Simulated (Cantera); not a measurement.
An adiabatic, constant-pressure homogeneous reactor starts with CH4 : O2 : N2 : H2 = 1 : 1.33 : 5.47 : 0.017 (molar parts), equivalence ratio 1.5, at 1648 K and 26.0 bar.

Detailed kinetics in Cantera: GRI-Mech 3.0 (53 species, 325 reactions). The pressure lies above the range GRI-Mech 3.0 was tuned for (to about 10 atm).

### Question
Predict: time of steepest temperature rise; temperature at 7.00 s; equilibrium temperature; x(O2) at 7.00 s; x(CO2) at 7.00 s; x(H2O2) at 7.00 s; x(CH2O) at 7.00 s; x(HCO) at 7.00 s.

### Answer
```
Property                                                               Value
---------------------------------  -----------------------------------------
time of steepest temperature rise                                    27.6 µs
temperature at 7.00 s                                                 2899 K
equilibrium temperature                                               2899 K
x(O2) at 7.00 s                    0.000198 (gas-phase equilibrium 0.000198)
x(CO2) at 7.00 s                       0.0281 (gas-phase equilibrium 0.0281)
x(H2O2) at 7.00 s                    1.70e-7 (gas-phase equilibrium 1.70e-7)
x(CH2O) at 7.00 s                    6.61e-8 (gas-phase equilibrium 6.61e-8)
x(HCO) at 7.00 s                     1.19e-6 (gas-phase equilibrium 1.19e-6)
```
